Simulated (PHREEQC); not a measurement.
PHREEQC input (ion-association model, phreeqc.dat):

```
SOLUTION 1
  temp 25
  units mol/kgw
  pH 7 charge
  S(6) 0.088
  Na 0.176
END
```

Output (species under 1e-12 mol/kgw left out):

```
Initial solution 1.

-----------------------------Solution composition------------------------------

	Elements           Molality       Moles

	Na                1.760e-01   1.760e-01
	S(6)              8.800e-02   8.800e-02

----------------------------Description of solution----------------------------

                                       pH  =   7.213      Charge balance
                                       pe  =   4.000
    Specific Conductance (µS/cm,  25°C)  = 13491
                        Density (g/cm³)  =   1.00819
                               Volume (L)  =   1.00428
                        Activity of water  =   0.996
                 Ionic strength (mol/kgw)  =   2.319e-01
                       Mass of water (kg)  =   1.000e+00
                 Total alkalinity (eq/kg)  =  -3.185e-16
                       Temperature (°C)  =  25.00
                  Electrical balance (eq)  =   1.111e-10
 Percent error, 100*(Cat-|An|)/(Cat+|An|)  =   0.00
                               Iterations  =   4
                                  Total H  = 1.110124e+02
                                  Total O  = 5.585822e+01

----------------------------Distribution of species----------------------------

                                               Log       Log       Log    mole V
   Species          Molality    Activity  Molality  Activity     Gamma  cm³/mol

   OH-             2.371e-07   1.648e-07    -6.625    -6.783    -0.158     -3.43
   H+              7.724e-08   6.117e-08    -7.112    -7.213    -0.101      0.00
   H2O             5.551e+01   9.958e-01     1.744    -0.002     0.000     18.07
Na            1.760e-01
   Na+             1.600e-01   1.185e-01    -0.796    -0.926    -0.130     -0.89
   NaSO4-          1.605e-02   1.183e-02    -1.795    -1.927    -0.132     17.88
S(6)          8.800e-02
   SO4-2           7.195e-02   1.992e-02    -1.143    -1.701    -0.558     16.21
   NaSO4-          1.605e-02   1.183e-02    -1.795    -1.927    -0.132     17.88
   HSO4-           1.599e-07   1.184e-07    -6.796    -6.926    -0.130     40.68

------------------------------Saturation indices-------------------------------

  Phase               SI** log IAP   log K(298 K,   1 atm)

  H2(g)           -22.48    -25.58   -3.10  H2
  H2O(g)           -1.50     -0.00    1.50  H2O
  O2(g)           -38.34    -41.23   -2.89  O2

**For a gas, SI = log10(fugacity). Fugacity = pressure * phi / 1 atm.
  For ideal gases, phi = 1.
```

This is a speciation only: nothing precipitates in the calculation. Rows of some solids may be left out of the saturation table. The pe isn't typed and stays at its default of 4, so the indices of metals, sulfur and redox gases mean little.
